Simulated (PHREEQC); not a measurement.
Solution (25 °C): 0.00225 mol/kgw FeSO4, 0.16 mol/kgw CuCl2, 0.0002 mol/kgw NaF and 0.011 mol/kgw NaCl. Closed to the air; pH follows from the charge balance.

The numbers come from PHREEQC with the ion-association model, phreeqc.dat.

Problem. Give the saturation index SI = log(IAP/K) of Halite (NaCl), Melanterite (FeSO4:7H2O), before anything precipitates. Which could form?

Solution. Halite -4.37; Melanterite -4.78. All of them are undersaturated. (pH 4.19.)

Fluoro complexes past AlF4- and FeF3 are missing from the database.
